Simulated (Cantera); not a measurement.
## Silicon carbide growth: SiCl4 + CH4 + H2

Charge: 1 mol SiCl4, 1.1 mol CH4, 16 mol H2.

These are equilibrium values from Cantera (NASA tables, ideal gas, pure condensed phases), not measurements of a reactor. Candidate condensed phases: C, C6H6, C7H8, C8H18, Si, SiC; 109 gas species. The tables' values for SiCl3 are old estimates. Kinetics and transport are ignored.

Stable condensed phases:

```
T in K \ P in Pa
            100    200    400    790   1600   3200   6300  13000  25000  50000 100000
   2423       A      A      A      A      A      B      B      B      B      B      B
   2373       A      A      A      A      B      B      B      B      B      B      B
   2323       A      A      A      B      B      B      B      B      B      B      B
   2273       A      A      B      B      B      B      B      B      B      B      B
   2223       A      B      B      B      B      B      B      B      B      B      B
   2173       B      B      B      B      B      B      B      B      B      B      B
   2123       B      B      B      B      B      B      B      B      B      B      B
   2073       B      B      B      B      B      B      B      B      B      B      B
   2023       B      B      B      B      B      B      B      B      B      B      B
   1973       B      B      B      B      B      B      B      B      B      B      B
   1923       B      B      B      B      B      B      B      B      B      B      B
   1873       B      B      B      B      B      B      B      B      B      B      B
```

A: C; B: C + SiC.
